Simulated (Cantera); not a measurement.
Feed: 1 mol SiC, 0.1 mol CO₂, 790 mol N₂, held at 1925 °C and 1 atm.

Method: chemical equilibrium by Gibbs-energy minimisation in Cantera with the NASA 1993 tables (ideal gas, pure condensed phases). Candidate condensed phases: C, Si, SiC, SiO₂, Si₂N₂O, Si₃N₄; 34 gas species. The tables' values for SiN are old estimates; treat these amounts as uncertain. The numbers say what is thermodynamically allowed, not how fast it happens.

Base state: N₂ 1.000, CO 0.000238, Si 8.01e-5, SiO 1.49e-5, SiN 1.37e-5 (mole fractions); condensed: SiC(s).

Q: What changes in the equilibrium state with this change: temperature from 1925 °C to 1050 °C?

A: 
```csv
species,before,after
N₂,1.000,1.000
CO,0.000238,2.63e-6
Si,8.01e-5,<1e-9
SiO,1.49e-5,<1e-9
SiN,1.37e-5,<1e-9
"SiC(s), mol",0.900,0
"C(graphite), mol",0,1.10
"Si₂N₂O(s), mol",0,0.198
"Si₃N₄(s), mol",0,0.201
```
N₂ is the only nitrogen source here; it is nearly inert below about 1500 K, so the nitride shown seldom forms there in practice. Mutual solubility and eutectic melting of coexisting phases are not modelled.
